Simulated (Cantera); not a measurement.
A perfectly stirred reactor is fed with C2H4 : O2 : N2 = 0.0069 : 0.0084 : 1 (molar parts), equivalence ratio 2.5, at 100000 Pa; it is held at 1550 K, and followed from long to short residence time.

Model: GRI-Mech 3.0 (53 species, 325 reactions), integrated in Cantera. GRI-Mech 3.0 was tuned for natural gas; its chemistry of ethylene as a main component is partial and can be far from experiment.

One state of this run: x C2H4 = 0.000154; x O2 = 0.000457; x CH4 = 0.000184; x C2H = 9.14e-8; x CH3 = 4.09e-5; x HCO = 1.70e-8. x: mole fraction; the columns are a selection and need not sum to one.

Which value of τ (s) does it belong to?
(A) 0.027
(B) 0.17
(C) 6.1
(D) 0.0045

A, 0.027
